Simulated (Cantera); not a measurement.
An isothermal, constant-pressure homogeneous reactor starts with C2H6 : O2 : N2 = 0.0046 : 0.024 : 1 (molar parts), equivalence ratio 0.67, at 1175 K and 11.8 atm. Integrator tolerance rtol = 1e-08.

Computed with Cantera and GRI-Mech 3.0 (53 species, 325 reactions). The pressure lies above the range GRI-Mech 3.0 was tuned for (to about 10 atm).

Q: What does this change do: O2 0.024 to 0.014 parts?

A: 
```tsv
quantity	before	after
x(C2H6) at 100 s	<1e-12 (gas-phase equilibrium <1e-12)	2.94e-12 (gas-phase equilibrium <1e-12)
x(O2) at 100 s	0.00766 (gas-phase equilibrium 0.00765)	<1e-12 (gas-phase equilibrium <1e-12)
x(CH4) at 100 s	<1e-12 (gas-phase equilibrium <1e-12)	1.09e-6 (gas-phase equilibrium 1.77e-10)
x(OH) at 100 s	1.82e-7 (gas-phase equilibrium 1.82e-7)	6.80e-11 (gas-phase equilibrium 5.86e-11)
x(CH2CO) at 100 s	<1e-12 (gas-phase equilibrium <1e-12)	1.80e-12 (gas-phase equilibrium <1e-12)
x(CO2) at 100 s	0.00892 (gas-phase equilibrium 0.00892)	0.00646 (gas-phase equilibrium 0.00715)
x(H2) at 100 s	3.32e-10 (gas-phase equilibrium 3.32e-10)	0.00157 (gas-phase equilibrium 0.00226)
```
